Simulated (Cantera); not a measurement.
Predominance diagram of Ti at 1177 °C against the partial pressures of O2 and CO (log10, bar). Cantera with NASA thermochemical tables; ideal gases at 1 bar, condensed phases pure. Candidates: Ti(β), TiC(s), TiO(s), TiO2(rutile), Ti2O3(s), Ti3O5(s), Ti4O7(s). Only these pure phases compete in this equilibrium. TiC, TiO: taken at fixed stoichiometry. Not in the tables: Magnéli phases beyond Ti4O7, TiC-TiO solid solutions.

### Question
Which phase is stable at these pairs, and which metal-bearing vapour leads over it? (-4.9, -3.8); (-6.5, -1.4); (-22.8, -9.8); (-8.2, -11); (-11.4, -5); (-26.1, -8.6); (-26.1, -11)

### Answer
```json
[
 {"log p(O2)": "-4.9", "log p(CO)": "-3.8", "phase": "TiO2(rutile)", "chief vapour": "TiO2", "log p (bar)": "-12.7"},
 {"log p(O2)": "-6.5", "log p(CO)": "-1.4", "phase": "TiO2(rutile)", "chief vapour": "TiO2", "log p (bar)": "-12.7"},
 {"log p(O2)": "-22.8", "log p(CO)": "-9.8", "phase": "TiO(s)", "chief vapour": "TiO", "log p (bar)": "-11.7"},
 {"log p(O2)": "-8.2", "log p(CO)": "-11", "phase": "TiO2(rutile)", "chief vapour": "TiO2", "log p (bar)": "-12.7"},
 {"log p(O2)": "-11.4", "log p(CO)": "-5", "phase": "TiO2(rutile)", "chief vapour": "TiO2", "log p (bar)": "-12.7"},
 {"log p(O2)": "-26.1", "log p(CO)": "-8.6", "phase": "TiC(s)", "chief vapour": "Ti", "log p (bar)": "-11.3"},
 {"log p(O2)": "-26.1", "log p(CO)": "-11", "phase": "TiO(s)", "chief vapour": "Ti", "log p (bar)": "-11.1"}
]
```
